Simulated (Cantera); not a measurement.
An adiabatic, constant-pressure homogeneous reactor starts with C2H4 : O2 : N2 = 1 : 2 : 7.52 (molar parts), equivalence ratio 1.5, at 1750 K and 10.0 bar. Integrator tolerance rtol = 1e-08.

Model: GRI-Mech 3.0 (53 species, 325 reactions), integrated in Cantera. GRI-Mech 3.0 was tuned for natural gas; its chemistry of ethylene as a main component is partial and can be far from experiment. Above 3000 K some thermodynamic fits are extrapolated.

```csv
quantity,before,after
time of steepest temperature rise,1.73 µs,98.3 µs
temperature at 3.00 s,3143 K,2902 K
equilibrium temperature,3143 K,2902 K
x(C2H4) at 3.00 s,<1e-12 (gas-phase equilibrium <1e-12),<1e-12 (gas-phase equilibrium <1e-12)
x(O2) at 3.00 s,0.00240 (gas-phase equilibrium 0.00240),0.000634 (gas-phase equilibrium 0.000634)
x(NO) at 3.00 s,0.00542 (gas-phase equilibrium 0.00542),0.00211 (gas-phase equilibrium 0.00211)
x(CO) at 3.00 s,0.132 (gas-phase equilibrium 0.132),0.128 (gas-phase equilibrium 0.128)
x(CH3) at 3.00 s,2.99e-11 (gas-phase equilibrium 3.55e-11),2.44e-11 (gas-phase equilibrium 2.80e-11)
x(CH2) at 3.00 s,2.20e-11 (gas-phase equilibrium 2.30e-11),8.02e-12 (gas-phase equilibrium 8.50e-12)
```

Task: Which change was made?
A) initial temperature 1750 to 1125 K
B) O2 2 to 2.8 parts
C) initial temperature 1750 to 1298 K
D) C2H4 1 to 2.1 parts

Result: C, initial temperature 1750 to 1298 K
